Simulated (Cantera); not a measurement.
An adiabatic, constant-pressure homogeneous reactor starts with 6.43 % C₂H₄, 19.7 % O₂, 73.9 % N₂, at 1750 K and 0.464 atm.

Computed with Cantera and GRI-Mech 3.0 (53 species, 325 reactions). GRI-Mech 3.0 was tuned for natural gas; its chemistry of ethylene as a main component is partial and can be far from experiment.

Task: Predict: time of steepest temperature rise; temperature at 8.00 s; equilibrium temperature; x(O₂) at 8.00 s.

Result: 
```
Quantity                                                          Result
---------------------------------  -------------------------------------
time of steepest temperature rise                                31.3 µs
temperature at 8.00 s                                             2820 K
equilibrium temperature                                           2820 K
x(O₂) at 8.00 s                    0.0305 (gas-phase equilibrium 0.0305)
```
